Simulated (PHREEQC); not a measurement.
PHREEQC input (ion-association model, wateq4f.dat):

```
SOLUTION 1
  temp 20
  units mol/kgw
  pH 7 charge
  Cl 0.0092
  Zn 0.0046
  Na 0.03
  S(6) 0.0008
END
```

Output (species under 1e-10 mol/kgw left out):

```
Initial solution 1.

-----------------------------Solution composition------------------------------

	Elements           Molality       Moles

	Cl                9.200e-03   9.200e-03
	Na                3.000e-02   3.000e-02
	S(6)              8.000e-04   8.000e-04
	Zn                4.600e-03   4.600e-03

----------------------------Description of solution----------------------------

                                       pH  =  12.233      Charge balance
                                       pe  =   4.000
                        Activity of water  =   0.999
                 Ionic strength (mol/kgw)  =   3.196e-02
                       Mass of water (kg)  =   1.000e+00
                 Total alkalinity (eq/kg)  =   2.840e-02
                       Temperature (°C)  =  20.00
                  Electrical balance (eq)  =  -7.220e-17
 Percent error, 100*(Cat-|An|)/(Cat+|An|)  =  -0.00
                               Iterations  =  11
                                  Total H  = 1.110408e+02
                                  Total O  = 5.553782e+01

----------------------------Distribution of species----------------------------

                                               Log       Log       Log    mole V
   Species          Molality    Activity  Molality  Activity     Gamma  cm³/mol

   OH-             1.377e-02   1.159e-02    -1.861    -1.936    -0.075     (0)
   H2O             5.551e+01   9.990e-01     1.744    -0.000     0.000     18.05
Cl            9.200e-03
   Cl-             9.200e-03   7.749e-03    -2.036    -2.111    -0.075     (0)
   ZnOHCl          5.352e-09   5.392e-09    -8.271    -8.268     0.003     (0)
Na            3.000e-02
   Na+             2.994e-02   2.544e-02    -1.524    -1.595    -0.071     (0)
   NaSO4-          5.630e-05   4.806e-05    -4.249    -4.318    -0.069     (0)
S(6)          8.000e-04
   SO4-2           7.437e-04   3.894e-04    -3.129    -3.410    -0.281     (0)
   NaSO4-          5.630e-05   4.806e-05    -4.249    -4.318    -0.069     (0)
Zn            4.600e-03
   Zn(OH)3-        2.875e-03   2.436e-03    -2.541    -2.613    -0.072     (0)
   Zn(OH)4-2       1.277e-03   6.589e-04    -2.894    -3.181    -0.287     (0)
   Zn(OH)2         4.481e-04   4.515e-04    -3.349    -3.345     0.003     (0)
   ZnOH+           1.849e-08   1.567e-08    -7.733    -7.805    -0.072     (0)
   ZnOHCl          5.352e-09   5.392e-09    -8.271    -8.268     0.003     (0)

------------------------------Saturation indices-------------------------------

  Phase               SI** log IAP   log K(293 K,   1 atm)

  Bianchite       -12.56    -14.32   -1.76  ZnSO4:6H2O
  Goslarite       -12.32    -14.32   -2.00  ZnSO4:7H2O
  H2(g)           -32.47    -35.59   -3.13  H2
  H2O(g)           -1.64     -0.00    1.64  H2O
  Halite           -5.28     -3.71    1.57  NaCl
  Mirabilite       -5.25     -6.60   -1.35  Na2SO4:10H2O
  O2(g)           -19.98    -22.84   -2.85  O2
  Thenardite       -6.43     -6.60   -0.17  Na2SO4
  Zincite(c)        2.14     13.56   11.41  ZnO
  Zincosite       -17.57    -14.32    3.25  ZnSO4
  Zn(OH)2-a         1.10     13.55   12.45  Zn(OH)2
  Zn(OH)2-b         1.80     13.55   11.75  Zn(OH)2
  Zn(OH)2-c         1.35     13.55   12.20  Zn(OH)2
  Zn(OH)2-e         2.05     13.55   11.50  Zn(OH)2
  Zn(OH)2-g         1.84     13.55   11.71  Zn(OH)2
  Zn2(OH)2SO4      -8.26     -0.76    7.50  Zn2(OH)2SO4
  Zn2(OH)3Cl       -2.43     12.77   15.20  Zn2(OH)3Cl
  Zn3O(SO4)2      -34.88    -15.08   19.80  ZnO:2ZnSO4
  Zn4(OH)6SO4      -2.06     26.34   28.40  Zn4(OH)6SO4
  Zn5(OH)8Cl2       0.59     39.09   38.50  Zn5(OH)8Cl2
  ZnCl2           -22.38    -15.13    7.25  ZnCl2
  ZnMetal         -45.13    -18.91   26.22  Zn
  ZnO(a)            2.25     13.56   11.31  ZnO
  ZnSO4:H2O       -13.88    -14.32   -0.44  ZnSO4:H2O

**For a gas, SI = log10(fugacity). Fugacity = pressure * phi / 1 atm.
  For ideal gases, phi = 1.
```

No solid was allowed to form. Saturation is exceeded, for instance for Zn(OH)2-e, Zn(OH)2-a; the values hold only as long as no solid forms. Rows of some solids may be left out of the saturation table. The pe isn't typed and stays at its default of 4, so the indices of metals, sulfur and redox gases mean little.
